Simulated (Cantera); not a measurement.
An isothermal, constant-pressure homogeneous reactor starts with C2H4 : O2 : N2 = 0.0069 : 0.0041 : 1 (molar parts), at 1350 K and 2.20 bar.

Detailed kinetics in Cantera: GRI-Mech 3.0 (53 species, 325 reactions). GRI-Mech 3.0 was tuned for natural gas; its chemistry of ethylene as a main component is partial and can be far from experiment. GRI-Mech 3.0 stops at C3 and has no aromatics, soot or wall deposition, so with more carbon than oxygen in the feed, carbon stays in small species such as C2H2 where larger ones or solid carbon would form.

x: mole fraction; the columns are a selection and need not sum to one.

```csv
t (s),x C2H4,x O2,x CO,x H2O,x HO2
8.00e-6,0.00682,0.00406,2.01e-11,3.27e-12,5.73e-12
5.04e-5,0.00682,0.00406,1.90e-9,6.13e-10,5.55e-10
0.000318,0.00558,0.00340,0.000609,(withheld),6.64e-6
0.00201,0.00227,0.00115,0.00368,(withheld),7.56e-7
0.0126,0.000774,0.000345,0.00477,0.00207,1.21e-7
0.0798,0.000178,8.46e-5,0.00509,0.00224,1.56e-8
0.503,7.59e-5,1.18e-5,0.00515,0.00227,8.79e-10
3.17,7.15e-5,1.30e-7,0.00513,0.00222,6.11e-12
20.0,7.43e-5,<1e-12,0.00501,(withheld),<1e-12
```

Question: Fill in the missing entries.

Answer: 
- 0.000318, x H2O: 0.000290
- 0.00201, x H2O: 0.00156
- 20.0, x H2O: 0.00200
